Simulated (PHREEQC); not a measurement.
Dissolve 120 mmol/kgw CdCl2, 1.8 mmol/kgw KCl and 22 mmol/kgw CO2 at 25 °C. Closed to the air; pH follows from the charge balance.

All values are PHREEQC results (ion-association model, wateq4f.dat), not measurements.

Q: Give the saturation index SI = log(IAP/K) of CdOHCl (CdOHCl), Otavite (CdCO3), before anything precipitates. Which could form?

A: CdOHCl -2.79; Otavite -0.50. All of them are undersaturated. (pH 3.94.)
